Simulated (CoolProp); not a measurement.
A simple Rankine cycle with CF3OCH3 (HFE-143m): condensing at 311.15 K, boiler at 1.93 MPa, turbine inlet 361.6 K, turbine efficiency 0.9, pump efficiency 0.7, no recuperator. Each further row changes one setting.

The numbers come from the reference Helmholtz-energy equation of state, Akasaka 2012 in CoolProp.

| case | thermal efficiency (%) | net work (kJ/kg) | heat in (kJ/kg) | turbine exit temperature (K) | volume ratio over the turbine |
|---|---|---|---|---|---|
| as stated | 7.7 | 15.6 | 202 | 328.7 | ? |
| turbine inlet 381.6 K | 7.8 | 17.8 | 228 | 350.5 | 2.41 |
| condensing temperature 303.15 K | ? | ? | 214 | 321.4 | 3.12 |
| boiler pressure 1.35 MPa | 4.8 | ? | 214 | 344.2 | ? |
| turbine efficiency 0.8 | 6.8 | 13.7 | 202 | 330.4 | ? |

What belongs in the gaps?


- as stated, volume ratio over the turbine: 2.49
- condensing temperature 303.15 K, thermal efficiency (%): 9.4
- condensing temperature 303.15 K, net work (kJ/kg): 20.0
- boiler pressure 1.35 MPa, net work (kJ/kg): 10.2
- boiler pressure 1.35 MPa, volume ratio over the turbine: 1.66
- turbine efficiency 0.8, volume ratio over the turbine: 2.52
